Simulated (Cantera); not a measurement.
Charge: 1 mol acetone, 0.039 mol O2, 2.8 mol H2, at 1702 °C and 7.05 Torr.

These are equilibrium values from Cantera (NASA tables, ideal gas, pure condensed phases), not measurements of a reactor. Candidate condensed phases: C, C6H6, C7H8, C8H18, H2O; 110 gas species. The feed counts by its element totals alone. Equilibrium is a limit: real reactors are often held back by kinetics, nucleation or transport.

Base state: H2 0.831, CO 0.156, H 0.0129, C2H2 (acetylene) 0.000540 (mole fractions); condensed: C(graphite).

Problem. What changes in the equilibrium state with this change: temperature from 1702 °C to 2152 °C?

Solution. 
```csv
species,before,after
H2,0.831,0.696
H,0.0129,0.154
CO,0.156,0.145
C3,1.58e-9,1.59e-5
C2H,1.44e-7,7.33e-5
C4H2,1.41e-7,1.75e-5
C2H2 (acetylene),0.000540,0.00543
"C(graphite), mol",1.91,1.84
```

Problem. What changes in the equilibrium state with this change: temperature from 1702 °C to 927 °C?

Solution. 
```json
[
 {"species": "H2", "before": "0.831", "after": "0.843"},
 {"species": "CO", "before": "0.156", "after": "0.157"},
 {"species": "CH4", "before": "2.95e-6", "after": "0.000106"},
 {"species": "H", "before": "0.0129", "after": "1.87e-6"},
 {"species": "C2H2 (acetylene)", "before": "0.000540", "after": "8.66e-8"},
 {"species": "H2O", "before": "1.58e-7", "after": "3.22e-5"},
 {"species": "C(graphite), mol", "before": "1.91", "after": "1.92"}
]
```
